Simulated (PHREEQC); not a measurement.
PHREEQC input (ion-association model, wateq4f.dat):

```
SOLUTION 1
  temp 25
  units mmol/kgw
  pH 7 charge
  N(5) 1.6
  Cl 4.96
  Na 0.16
  Mg 2.4
  C(4) 1 CO2(g) -3.4
END
```

Output (species under 1e-08 mol/kgw left out):

```
Initial solution 1.

-----------------------------Solution composition------------------------------

	Elements           Molality       Moles

	C(4)              1.353e-05   1.353e-05  Equilibrium with CO2(g)
	Cl                4.960e-03   4.960e-03
	Mg                2.400e-03   2.400e-03
	N(5)              1.600e-03   1.600e-03
	Na                1.600e-04   1.600e-04

----------------------------Description of solution----------------------------

                                       pH  =   2.834      Charge balance
                                       pe  =   4.000
                        Activity of water  =   1.000
                 Ionic strength (mol/kgw)  =   8.960e-03
                       Mass of water (kg)  =   1.000e+00
                 Total alkalinity (eq/kg)  =  -1.600e-03
                       Total CO2 (mol/kg)  =   1.353e-05
                       Temperature (°C)  =  25.00
                  Electrical balance (eq)  =   2.983e-17
 Percent error, 100*(Cat-|An|)/(Cat+|An|)  =   0.00
                               Iterations  =   8
                                  Total H  = 1.110140e+02
                                  Total O  = 5.551104e+01

----------------------------Distribution of species----------------------------

                                               Log       Log       Log    mole V
   Species          Molality    Activity  Molality  Activity     Gamma  cm³/mol

   H+              1.600e-03   1.467e-03    -2.796    -2.834    -0.038      0.00
   H2O             5.551e+01   9.998e-01     1.744    -0.000     0.000     18.07
C(4)          1.353e-05
   CO2             1.353e-05   1.355e-05    -4.869    -4.868     0.001     (0)
Cl            4.960e-03
   Cl-             4.960e-03   4.488e-03    -2.305    -2.348    -0.043     (0)
Mg            2.400e-03
   Mg+2            2.400e-03   1.649e-03    -2.620    -2.783    -0.163     (0)
N(5)          1.600e-03
   NO3-            1.600e-03   1.445e-03    -2.796    -2.840    -0.044     (0)
Na            1.600e-04
   Na+             1.600e-04   1.452e-04    -3.796    -3.838    -0.042     (0)

------------------------------Saturation indices-------------------------------

  Phase               SI** log IAP   log K(298 K,   1 atm)

  Brucite         -13.96      2.88   16.84  Mg(OH)2
  CO2(g)           -3.40     -4.87   -1.47  CO2
  H2(g)           -13.67    -16.82   -3.15  H2
  H2O(g)           -1.51     -0.00    1.51  H2O
  Halite           -7.77     -6.19    1.58  NaCl
  Magnesite       -10.64    -18.66   -8.03  MgCO3
  Nahcolite       -11.68    -12.22   -0.55  NaHCO3
  Natron          -22.25    -23.56   -1.31  Na2CO3:10H2O
  O2(g)           -55.85    -58.75   -2.89  O2
  Thermonatrite   -23.68    -23.56    0.12  Na2CO3:H2O
  Trona           -34.99    -35.78   -0.80  NaHCO3:Na2CO3:2H2O

**For a gas, SI = log10(fugacity). Fugacity = pressure * phi / 1 atm.
  For ideal gases, phi = 1.
```

This is a speciation only: nothing precipitates in the calculation. Rows of some solids may be left out of the saturation table. The pe isn't typed and stays at its default of 4, so the indices of metals, sulfur and redox gases mean little.
